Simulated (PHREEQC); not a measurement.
Part of a PHREEQC output (ion-association model, phreeqc.dat) (species under 1e-09 mol/kgw left out):

```
Initial solution 1.

-----------------------------Solution composition------------------------------

	Elements           Molality       Moles

	F                 4.300e-03   4.300e-03
	N(-3)             2.600e-03   2.600e-03
	Si                5.000e-07   5.000e-07

----------------------------Description of solution----------------------------

                                       pH  =   3.466      Charge balance
                                       pe  =   4.000
    Specific Conductance (µS/cm,  21°C)  = 420
                        Density (g/cm³)  =   0.99806
                               Volume (L)  =   1.00207
                        Activity of water  =   1.000
                 Ionic strength (mol/kgw)  =   2.961e-03
                       Mass of water (kg)  =   1.000e+00
                 Total alkalinity (eq/kg)  =  -1.700e-03
                       Temperature (°C)  =  21.00
                  Electrical balance (eq)  =   2.906e-19
 Percent error, 100*(Cat-|An|)/(Cat+|An|)  =   0.00
                               Iterations  =  16
                                  Total H  = 1.110245e+02
                                  Total O  = 5.550622e+01

----------------------------Distribution of species----------------------------

                                               Log       Log       Log    mole V
   Species          Molality    Activity  Molality  Activity     Gamma  cm³/mol

   H+              3.609e-04   3.417e-04    -3.443    -3.466    -0.024      0.00
   H2O             5.551e+01   9.999e-01     1.744    -0.000     0.000     18.05
F             4.300e-03
   F-              2.945e-03   2.775e-03    -2.531    -2.557    -0.026     -1.35
   HF              1.323e-03   1.324e-03    -2.879    -2.878     0.000     12.31
   HF2-            1.447e-05   1.363e-05    -4.840    -4.865    -0.026     21.89
   SiF6-2          4.726e-07   3.744e-07    -6.325    -6.427    -0.101     42.39
N(-3)         2.600e-03
   NH4+            2.600e-03   2.447e-03    -2.585    -2.611    -0.026     17.85
   NH3             3.062e-09   3.064e-09    -8.514    -8.514     0.000     24.24
Si            5.000e-07
   SiF6-2          4.726e-07   3.744e-07    -6.325    -6.427    -0.101     42.39
   H4SiO4          2.736e-08   2.738e-08    -7.563    -7.563     0.000     52.43

------------------------------Saturation indices-------------------------------

  Phase               SI** log IAP   log K(294 K,   1 atm)

  Chalcedony       -3.96     -7.56   -3.60  SiO2
  H2(g)           -14.97    -18.07   -3.09  H2
  H2O(g)           -1.61     -0.00    1.61  H2O
  NH3(g)          -10.39     -8.51    1.88  NH3
  O2(g)           -54.70    -57.56   -2.86  O2
  Quartz           -3.52     -7.56   -4.04  SiO2
  SiO2(a)          -4.82     -7.56   -2.75  SiO2

**For a gas, SI = log10(fugacity). Fugacity = pressure * phi / 1 atm.
  For ideal gases, phi = 1.
```

### Question
What share of the Si does its main species hold, and what mean charge does dissolved Si carry?

### Answer
SiF6-2 holds 95 % of the Si; over all its species the charge per Si is -1.89.

Precipitation was switched off in this run. SiF6-2 is the database's only silicon fluoride. Rows of some solids may be left out of the saturation table. The pe isn't typed and stays at its default of 4, so the indices of metals, sulfur and redox gases mean little.
